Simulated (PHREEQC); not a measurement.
0.46 mol of Quartz (SiO2) reacts with 1 kg of water holding 0.00013 mol KCl at 25 °C by the database's rate law, with 3.4 m² per mol, salt factor 1. Oxygen is held at 0.21 atm. CO2 from the air is kept out. The run lets Sylvite precipitate or redissolve, and no other solid.

Base run: PHREEQC, ion-association model, phreeqc.dat. Each further column changes one thing. The table gives dissolved Si (mol/kgw).

| time (s) | base | surface area ten times larger | temperature from 25 to 40 °C |
|---|---|---|---|
| 20000 | 6.36e-10 | 6.36e-9 | 3.62e-9 |
| 50200 | 1.60e-9 | 1.60e-8 | 9.08e-9 |
| 126000 | 4.00e-9 | 4.00e-8 | 2.28e-8 |
| 317000 | 1.01e-8 | 1.01e-7 | 5.73e-8 |
| 1260000 | 4.00e-8 | 3.99e-7 | 2.28e-7 |
| 3170000 | 1.01e-7 | 1.00e-6 | 5.72e-7 |
| 7960000 | 2.53e-7 | 2.50e-6 | 1.43e-6 |
| 2.00e7 | 6.33e-7 | 6.16e-6 | 3.58e-6 |

 Constants without temperature data keep their 25 °C values here.
